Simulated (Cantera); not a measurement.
Cantera with NASA thermochemical tables; ideal gases at 1 bar, condensed phases pure. Values are per mole of reaction as written; species without (g) are pure solids or liquids, kept so even where they would boil at 1 bar.

Q: Between 300 and 2273 K, where is each reaction favourable under standard conditions?
- 3 Ba(OH)2 → 3 H2(g) + 2 O3(g) + 3 Ba

A: 
- 3 Ba(OH)2 → 3 H2(g) + 2 O3(g) + 3 Ba: ΔG° is 2902 kJ at 300 K and 1765 kJ at 2273 K; it stays positive (K < 1). ΔH° is 2930 kJ and ΔS° 513 J/K at 2273 K.
